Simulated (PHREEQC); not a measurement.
Part of a PHREEQC output (ion-association model, phreeqc.dat) (species under 1e-09 mol/kgw left out):

```
Initial solution 1.

-----------------------------Solution composition------------------------------

	Elements           Molality       Moles

	F                 4.770e-02   4.770e-02
	N(-3)             1.100e-02   1.100e-02
	Si                5.800e-03   5.800e-03

----------------------------Description of solution----------------------------

                                       pH  =   2.544      Charge balance
                                       pe  =   4.000
    Specific Conductance (µS/cm,  30°C)  = 2109
                        Density (g/cm³)  =   0.99635
                               Volume (L)  =   1.00495
                        Activity of water  =   0.999
                 Ionic strength (mol/kgw)  =   2.002e-02
                       Mass of water (kg)  =   1.000e+00
                 Total alkalinity (eq/kg)  =  -3.670e-02
                       Temperature (°C)  =  30.00
                  Electrical balance (eq)  =  -7.583e-11
 Percent error, 100*(Cat-|An|)/(Cat+|An|)  =  -0.00
                               Iterations  =  10
                                  Total H  = 1.110699e+02
                                  Total O  = 5.550622e+01

----------------------------Distribution of species----------------------------

                                               Log       Log       Log    mole V
   Species          Molality    Activity  Molality  Activity     Gamma  cm³/mol

   H+              3.217e-03   2.859e-03    -2.493    -2.544    -0.051      0.00
   H2O             5.551e+01   9.994e-01     1.744    -0.000     0.000     18.09
F             4.770e-02
   HF              1.018e-02   1.023e-02    -1.992    -1.990     0.002     12.71
   SiF6-2          5.800e-03   3.367e-03    -2.237    -2.473    -0.236     43.26
   F-              2.516e-03   2.179e-03    -2.599    -2.662    -0.063     -1.18
   HF2-            1.019e-04   8.862e-05    -3.992    -4.052    -0.061     22.36
N(-3)         1.100e-02
   NH4+            1.100e-02   9.467e-03    -1.959    -2.024    -0.065     18.18
   NH3             2.658e-09   2.670e-09    -8.575    -8.573     0.002     24.59
Si            5.800e-03
   SiF6-2          5.800e-03   3.367e-03    -2.237    -2.473    -0.236     43.26
   H4SiO4          4.864e-07   4.887e-07    -6.313    -6.311     0.002     51.69

------------------------------Saturation indices-------------------------------

  Phase               SI** log IAP   log K(303 K,   1 atm)

  Chalcedony       -2.82     -6.31   -3.49  SiO2
  H2(g)           -13.15    -16.26   -3.11  H2
  H2O(g)           -1.38     -0.00    1.38  H2O
  NH3(g)          -10.27     -8.57    1.69  NH3
  O2(g)           -55.35    -58.28   -2.93  O2
  Quartz           -2.40     -6.31   -3.91  SiO2
  SiO2(a)          -3.64     -6.31   -2.67  SiO2

**For a gas, SI = log10(fugacity). Fugacity = pressure * phi / 1 atm.
  For ideal gases, phi = 1.
```

Problem. What share of the F does its main species hold, and what mean charge does dissolved F carry?

Solution. SiF6-2 holds 73 % of the F; over all its species the charge per F is -0.30.

Precipitation was switched off in this run. SiF6-2 is the database's only silicon fluoride. Rows of some solids may be left out of the saturation table. The pe isn't typed and stays at its default of 4, so the indices of metals, sulfur and redox gases mean little. The printed conductance leaves out ions that have no diffusion coefficient in the database.
